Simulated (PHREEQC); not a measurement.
0.016 g of hydrous ferric oxide (600 m²/g; 0.2 weak and 0.005 strong sites per Fe, Dzombak-Morel constants, diffuse double layer) in 1 kg of water with 0.3 mol/kgw of an inert sodium salt and 9.9e-05 mol/kgw CdCl2 and 3.7e-05 mol/kgw Ag2SO4, at 25 °C; the pH is set by adding NaOH or the inert anion's acid. Oxygen alone is held at its pressure in air (log pO2 = -0.68). The system is closed to CO2. No solid was allowed to form.

The series has 17 steps of pH, from 4 to 12.

All values are PHREEQC results (ion-association model, wateq4f.dat), not measurements.

Problem. At which pH does the surface charge pass through zero?

Solution. Near pH 11.1.

Along this series the solution becomes supersaturated in solids that the run did not let form, among them Cd(OH)2, Cerargyrite, Ag2O.
